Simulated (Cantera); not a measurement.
Input (Python, Cantera) and output of one run.

```python
import numpy as np
import cantera as ct

gas_names = """
    N TiCL3 NH3
""".split()
cond_names = """
    NH4CL(a) NH4CL(b) TiCL2(s)
""".split()


# ... load() reads the species with a 1 bar reference pressure and builds the phases ...
species = {s.name: s for s in load("nasa_gas.yaml", gas_names) + load("nasa_condensed.yaml", cond_names)}
# Each term lists the table entries of one substance; the one whose range holds T is used.
reactions = {
    'N(g) + 3 NH4Cl + 3 TiCl2 = 3 TiCl3(g) + 4 NH3(g)':
        [(-1, ['N']), (-3, ['NH4CL(a)', 'NH4CL(b)']), (-3, ['TiCL2(s)']), (3, ['TiCL3']), (4, ['NH3'])],
}


def pick(names, T):
    return next(species[n] for n in names if species[n].thermo.min_temp <= T <= species[n].thermo.max_temp)


results = []
for label, terms in reactions.items():
    print(label)
    print("     T/K   dH/kJ  dS/(J/K)   dG/kJ   log10 K")
    for T in [300, 398, 448, 498, 548, 598, 648]:
        used = [(nu, pick(names, T)) for nu, names in terms]
        dH = sum(nu * s.thermo.h(T) for nu, s in used) / 1e6
        dS = sum(nu * s.thermo.s(T) for nu, s in used) / 1e3
        dG = dH - T * dS / 1e3
        logK = -dG * 1e6 / (ct.gas_constant * T * np.log(10))
        results.append((label, T, dH, dS, dG, logK, [s.name for _, s in used]))
        print(f"{T:8g} {dH:8.1f} {dS:8.1f} {dG:8.1f} {logK:8.2f}")
```

Output:

```
N(g) + 3 NH4Cl + 3 TiCl2 = 3 TiCl3(g) + 4 NH3(g)
     T/K   dH/kJ  dS/(J/K)   dG/kJ   log10 K
     300    215.5   1020.7    -90.7    15.80
     398    201.3    980.0   -188.7    24.77
     448    192.9    960.2   -237.2    27.66
     498    175.2    921.8   -283.9    29.77
     548    169.5    911.0   -329.7    31.43
     598    163.3    900.2   -375.0    32.75
     648    156.6    889.3   -419.7    33.83
```

Standard-state values (1 bar) from the NASA 1993 polynomials, evaluated with Cantera. Condensed species are held in their standard states even where they would react or evaporate.
